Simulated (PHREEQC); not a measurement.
Part of a PHREEQC output (ion-association model, phreeqc.dat) (species under 1e-09 mol/kgw left out):

```
Initial solution 1.

-----------------------------Solution composition------------------------------

	Elements           Molality       Moles

	Cl                1.446e-01   1.446e-01
	Cu(2)             1.900e-03   1.900e-03
	Fe(3)             2.600e-04   2.600e-04

----------------------------Description of solution----------------------------

                                       pH  =   0.945      Charge balance
                                       pe  =   4.000
    Specific Conductance (µS/cm,  20°C)  = 43323
                        Density (g/cm³)  =   1.00101
                               Volume (L)  =   1.00438
                        Activity of water  =   0.995
                 Ionic strength (mol/kgw)  =   1.463e-01
                       Mass of water (kg)  =   1.000e+00
                 Total alkalinity (eq/kg)  =  -1.405e-01
                       Temperature (°C)  =  20.00
                  Electrical balance (eq)  =   3.228e-13
 Percent error, 100*(Cat-|An|)/(Cat+|An|)  =   0.00
                               Iterations  =  14
                                  Total H  = 1.111524e+02
                                  Total O  = 5.550622e+01

----------------------------Distribution of species----------------------------

                                               Log       Log       Log    mole V
   Species          Molality    Activity  Molality  Activity     Gamma  cm³/mol

   H+              1.400e-01   1.136e-01    -0.854    -0.945    -0.091      0.00
   H2O             5.551e+01   9.951e-01     1.744    -0.002     0.000     18.05
Cl            1.446e-01
   Cl-             1.442e-01   1.068e-01    -0.841    -0.972    -0.130     18.22
   CuCl+           1.861e-04   1.383e-04    -3.730    -3.859    -0.129      2.41
   FeCl+2          1.259e-04   4.210e-05    -3.900    -4.376    -0.476     (0)
   FeCl2+          3.102e-05   2.359e-05    -4.508    -4.627    -0.119     (0)
   CuCl2           7.257e-06   7.506e-06    -5.139    -5.125     0.015     24.79
   FeCl3           2.435e-07   2.519e-07    -6.613    -6.599     0.015     (0)
   CuCl3-          3.496e-09   2.598e-09    -8.456    -8.585    -0.129     (0)
Cu(2)         1.900e-03
   Cu+2            1.707e-03   6.173e-04    -2.768    -3.210    -0.442    -25.84
   CuCl+           1.861e-04   1.383e-04    -3.730    -3.859    -0.129      2.41
   CuCl2           7.257e-06   7.506e-06    -5.139    -5.125     0.015     24.79
   CuCl3-          3.496e-09   2.598e-09    -8.456    -8.585    -0.129     (0)
Fe(3)         2.600e-04
   FeCl+2          1.259e-04   4.210e-05    -3.900    -4.376    -0.476     (0)
   Fe+3            1.009e-04   1.534e-05    -3.996    -4.814    -0.818     (0)
   FeCl2+          3.102e-05   2.359e-05    -4.508    -4.627    -0.119     (0)
   FeOH+2          1.924e-06   6.434e-07    -5.716    -6.192    -0.476     (0)
   FeCl3           2.435e-07   2.519e-07    -6.613    -6.599     0.015     (0)
   Fe(OH)2+        2.008e-09   1.539e-09    -8.697    -8.813    -0.115     (0)
   Fe2(OH)2+4      1.052e-09   1.375e-11    -8.978   -10.862    -1.884     (0)

------------------------------Saturation indices-------------------------------

  Phase               SI** log IAP   log K(293 K,   1 atm)

  Fe(OH)3(a)       -6.88     -1.99    4.89  Fe(OH)3
  Goethite         -1.17     -1.98   -0.82  FeOOH
  H2(g)            -9.93    -13.02   -3.09  H2
  H2O(g)           -1.64     -0.00    1.63  H2O
  Hematite         -0.34     -3.97   -3.62  Fe2O3
  O2(g)           -65.14    -67.99   -2.85  O2

**For a gas, SI = log10(fugacity). Fugacity = pressure * phi / 1 atm.
  For ideal gases, phi = 1.
```

Task: What share of the Fe does its main species hold, and what mean charge does dissolved Fe carry?

Result: FeCl+2 holds 48 % of the Fe; over all its species the charge per Fe is 2.27.

No solid was allowed to form. Rows of some solids may be left out of the saturation table. The pe isn't typed and stays at its default of 4, so the indices of metals, sulfur and redox gases mean little.
